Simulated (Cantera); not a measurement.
Input: 1 mol C, 3.7 mol CO2, 2.4 mol N2, held at 2175 K and 0.000240 bar.

Cantera equilibrium calculation (NASA polynomials, part measured and part estimated; ideal gas, pure solids and liquids). Candidate condensed phases: C; 24 gas species. Equilibrium is a limit: real reactors are often held back by kinetics, nucleation or transport.

Base state: CO 0.378, N2 0.312, CO2 0.236, O2 0.0415, O 0.0303, NO 0.00333 (mole fractions); condensed: gas only.

Problem. What changes in the equilibrium state with this change: CO2 from 3.7 to 1 mol?

Solution. 
| species | before | after |
|---|---|---|
| N2 | 0.312 | 0.545 |
| CO | 0.378 | 0.455 |
| CO2 | 0.236 | 3.43e-7 |
| O2 | 0.0415 | <1e-9 |
| O | 0.0303 | 3.67e-8 |
| NO | 0.00333 | 5.34e-9 |
